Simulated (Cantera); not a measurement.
Source: NASA polynomial tables (part measured, part estimated), evaluated in Cantera. Values are per mole of reaction as written; species without (g) are pure solids or liquids, kept so even where they would boil at 1 bar.

CO(g) + K2CO3 = 2 K(g) + 2 CO2(g), with ΔH° = 651.6 kJ and ΔS° = 394.9 J/K at 300 K.

Task: How far is the shortcut ΔG° ≈ ΔH°(300 K) − T·ΔS°(300 K) from the full temperature-dependent value at 400, 475, 550, 625, 700 K?

Result: 
| T (K) | shortcut (kJ) | full (kJ) | difference (kJ) | difference in log10 K |
|---|---|---|---|---|
| 400 | 493.7 | 494.1 | -0.4 | 0.06 |
| 475 | 464.1 | 465.4 | -1.3 | 0.15 |
| 550 | 434.5 | 437.1 | -2.7 | 0.25 |
| 625 | 404.8 | 409.3 | -4.4 | 0.37 |
| 700 | 375.2 | 381.8 | -6.6 | 0.49 |
The shortcut ignores the heat-capacity change of the reaction.
